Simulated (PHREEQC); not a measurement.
Part of a PHREEQC output (ion-association model, wateq4f.dat) (species under 1e-09 mol/kgw left out):

```
Initial solution 1.

-----------------------------Solution composition------------------------------

	Elements           Molality       Moles

	Ni                6.500e-02   6.500e-02
	P                 2.000e-03   2.000e-03
	S(6)              6.569e-02   6.569e-02

----------------------------Description of solution----------------------------

                                       pH  =   3.362      Charge balance
                                       pe  =   4.000
                        Activity of water  =   0.998
                 Ionic strength (mol/kgw)  =   1.406e-01
                       Mass of water (kg)  =   1.000e+00
                 Total alkalinity (eq/kg)  =  -3.380e-03
                       Temperature (°C)  =  85.00
                  Electrical balance (eq)  =  -2.776e-17
 Percent error, 100*(Cat-|An|)/(Cat+|An|)  =  -0.00
                               Iterations  =   8
                                  Total H  = 1.110198e+02
                                  Total O  = 5.577698e+01

----------------------------Distribution of species----------------------------

                                               Log       Log       Log    mole V
   Species          Molality    Activity  Molality  Activity     Gamma  cm³/mol

   H+              5.483e-04   4.344e-04    -3.261    -3.362    -0.101      0.00
   H2O             5.551e+01   9.982e-01     1.744    -0.001     0.000     18.60
Ni            6.500e-02
   Ni+2            3.551e-02   1.041e-02    -1.450    -1.983    -0.533     (0)
   NiSO4           2.946e-02   3.042e-02    -1.531    -1.517     0.014     (0)
   Ni(SO4)2-2      3.539e-05   1.037e-05    -4.451    -4.984    -0.533     (0)
   NiOH+           1.503e-07   1.106e-07    -6.823    -6.956    -0.133     (0)
P             2.000e-03
   H2PO4-          1.845e-03   1.372e-03    -2.734    -2.863    -0.128     (0)
   H3PO4           1.542e-04   1.592e-04    -3.812    -3.798     0.014     (0)
   HPO4-2          8.792e-07   2.595e-07    -6.056    -6.586    -0.530     (0)
S(6)          6.569e-02
   SO4-2           3.349e-02   9.756e-03    -1.475    -2.011    -0.536     (0)
   NiSO4           2.946e-02   3.042e-02    -1.531    -1.517     0.014     (0)
   HSO4-           2.679e-03   1.950e-03    -2.572    -2.710    -0.138     (0)
   Ni(SO4)2-2      3.539e-05   1.037e-05    -4.451    -4.984    -0.533     (0)

------------------------------Saturation indices-------------------------------

  Phase               SI** log IAP   log K(358 K,   1 atm)

  Bunsenite        -4.77      4.74    9.51  NiO
  H2(g)           -14.72    -18.09   -3.37  H2
  H2O(g)           -0.22     -0.00    0.22  H2O
  Morenosite       -2.00     -4.00   -2.00  NiSO4:7H2O
  Ni(OH)2          -9.80      4.74   14.54  Ni(OH)2
  Ni3(PO4)2        -4.92    -36.22  -31.30  Ni3(PO4)2
  Ni4(OH)6SO4     -21.77     10.23   32.00  Ni4(OH)6SO4
  O2(g)           -36.97    -40.08   -3.11  O2
  Retgersite       -2.09     -4.00   -1.90  NiSO4:6H2O

**For a gas, SI = log10(fugacity). Fugacity = pressure * phi / 1 atm.
  For ideal gases, phi = 1.
```

Task: What share of the Ni does its main species hold, and what mean charge does dissolved Ni carry?

Result: Ni+2 holds 55 % of the Ni; over all its species the charge per Ni is 1.09.

No solid was allowed to form. Species that the database lacks are ignored. H3PO4, which wateq4f.dat lacks, is added to it with the constant of phreeqc.dat. Away from 25 °C the constants follow the database's enthalpies or fits; those with neither stay at their 25 °C values. The database has no phosphate complexes of Ni. Rows of some solids may be left out of the saturation table. The pe isn't typed and stays at its default of 4, so the indices of metals, sulfur and redox gases mean little. Solids whose constants lack an enthalpy keep their 25 °C log K in the table.
